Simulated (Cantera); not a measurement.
Cantera with NASA thermochemical tables; ideal gases at 1 bar, condensed phases pure. Values are per mole of reaction as written; species without (g) are pure solids or liquids, kept so even where they would boil at 1 bar.

4 FeCl2(g) + CCl4(g) → 4 FeCl3 + C

| T (K) | ΔH° (kJ) | ΔS° (J/K) | ΔG° (kJ) | log10 K | condensed phases |
|---|---|---|---|---|---|
| 300 | ___ | ___ | ___ | ___ | FeCl3(s), C(graphite) |
| 425 | -925.5 | -898.1 | -543.8 | 66.83 | FeCl3(s), C(graphite) |
| 450 | -922.3 | -890.8 | -521.4 | 60.52 | FeCl3(s), C(graphite) |
| 475 | ___ | ___ | ___ | ___ | FeCl3(s), C(graphite) |
| 500 | -915.1 | -875.7 | -477.3 | 49.86 | FeCl3(s), C(graphite) |
| 525 | ___ | ___ | ___ | ___ | FeCl3(s), C(graphite) |
| 550 | -907.0 | -860.2 | -433.9 | 41.20 | FeCl3(s), C(graphite) |
| 575 | ___ | ___ | ___ | ___ | FeCl3(s), C(graphite) |
| 600 | -725.4 | -545.5 | -398.1 | 34.66 | FeCl3(l), C(graphite) |
| 625 | -720.2 | -537.0 | -384.6 | 32.14 | FeCl3(l), C(graphite) |
| 650 | -715.0 | -528.9 | -371.3 | 29.83 | FeCl3(l), C(graphite) |

Problem. Fill in the missing entries.

Solution. 
- 300, ΔH° (kJ): -937.7
- 300, ΔS° (J/K): -931.7
- 300, ΔG° (kJ): -658.2
- 300, log10 K: 114.59
- 475, ΔH° (kJ): -918.8
- 475, ΔS° (J/K): -883.3
- 475, ΔG° (kJ): -499.2
- 475, log10 K: 54.90
- 525, ΔH° (kJ): -911.1
- 525, ΔS° (J/K): -867.9
- 525, ΔG° (kJ): -455.5
- 525, log10 K: 45.32
- 575, ΔH° (kJ): -902.9
- 575, ΔS° (J/K): -852.9
- 575, ΔG° (kJ): -412.5
- 575, log10 K: 37.47
